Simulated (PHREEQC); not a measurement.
# Buffer: an equilibrium model

Dissolve 0.22 mol/kgw KHCO3 and 0.01 mol/kgw NaF at 10 °C. Closed to the air; pH follows from the charge balance.

Model: ion-association model, wateq4f.dat, run in PHREEQC.

**Question.** Give the saturation index SI = log(IAP/K) of Natron (Na2CO3:10H2O), Nahcolite (NaHCO3), before anything precipitates. Which could form?

**Answer.** Natron -5.52; Nahcolite -2.27. All of them are undersaturated. (pH 8.20.)

Constants without temperature data keep their 25 °C values here.
